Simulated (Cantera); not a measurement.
## Ignition delay

Mixture: 3.51 % C2H4, 20.3 % O2, 76.2 % N2, equivalence ratio 0.52, at 100000 Pa, adiabatic and at constant pressure. Ignition delay is the time to a rise of 400 K.

Model: GRI-Mech 3.0 (53 species, 325 reactions), integrated in Cantera. GRI-Mech 3.0 was tuned for natural gas; its chemistry of ethylene as a main component is partial and can be far from experiment.

```json
[
 {"T0 (K)": "1073", "delay (ms)": "10.7"},
 {"T0 (K)": "1173", "delay (ms)": "0.583"},
 {"T0 (K)": "1273", "delay (ms)": "0.152"},
 {"T0 (K)": "1373", "delay (ms)": "0.0762"},
 {"T0 (K)": "1473", "delay (ms)": "0.0467"},
 {"T0 (K)": "1573", "delay (ms)": "0.0317"},
 {"T0 (K)": "1673", "delay (ms)": "0.0228"},
 {"T0 (K)": "1773", "delay (ms)": "0.0171"},
 {"T0 (K)": "1873", "delay (ms)": "0.0133"}
]
```

apparent activation energy between 1673 and 1873 K: 71 kJ/mol
